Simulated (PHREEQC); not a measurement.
PHREEQC input (ion-association model, wateq4f.dat):

```
SOLUTION 1
  temp 25
  units mol/kgw
  pH 7 charge
  As(5) 0.0019
  Na 0.0038
END
```

Output (species under 1e-08 mol/kgw left out):

```
Initial solution 1.

-----------------------------Solution composition------------------------------

	Elements           Molality       Moles

	As(5)             1.900e-03   1.900e-03
	Na                3.800e-03   3.800e-03

----------------------------Description of solution----------------------------

                                       pH  =   9.047      Charge balance
                                       pe  =   4.000
                        Activity of water  =   1.000
                 Ionic strength (mol/kgw)  =   5.695e-03
                       Mass of water (kg)  =   1.000e+00
                 Total alkalinity (eq/kg)  =   1.900e-03
                       Temperature (°C)  =  25.00
                  Electrical balance (eq)  =  -1.143e-14
 Percent error, 100*(Cat-|An|)/(Cat+|An|)  =  -0.00
                               Iterations  =   7
                                  Total H  = 1.110144e+02
                                  Total O  = 5.551383e+01

----------------------------Distribution of species----------------------------

                                               Log       Log       Log    mole V
   Species          Molality    Activity  Molality  Activity     Gamma  cm³/mol

   OH-             1.210e-05   1.116e-05    -4.917    -4.952    -0.035     (0)
   H2O             5.551e+01   9.999e-01     1.744    -0.000     0.000     18.07
As(5)         1.900e-03
   HAsO4-2         1.874e-03   1.359e-03    -2.727    -2.867    -0.140     (0)
   H2AsO4-         1.909e-05   1.762e-05    -4.719    -4.754    -0.035     (0)
   AsO4-3          6.990e-06   3.390e-06    -5.156    -5.470    -0.314     (0)
Na            3.800e-03
   Na+             3.800e-03   3.509e-03    -2.420    -2.455    -0.035     (0)

------------------------------Saturation indices-------------------------------

  Phase               SI** log IAP   log K(298 K,   1 atm)

  As2O5(cr)       -31.23    -23.00    8.23  As2O5
  H2(g)           -26.09    -29.24   -3.15  H2
  H2O(g)           -1.51     -0.00    1.51  H2O
  O2(g)           -31.00    -33.89   -2.89  O2

**For a gas, SI = log10(fugacity). Fugacity = pressure * phi / 1 atm.
  For ideal gases, phi = 1.
```

Precipitation was switched off in this run. Rows of some solids may be left out of the saturation table. The pe isn't typed and stays at its default of 4, so the indices of metals, sulfur and redox gases mean little.
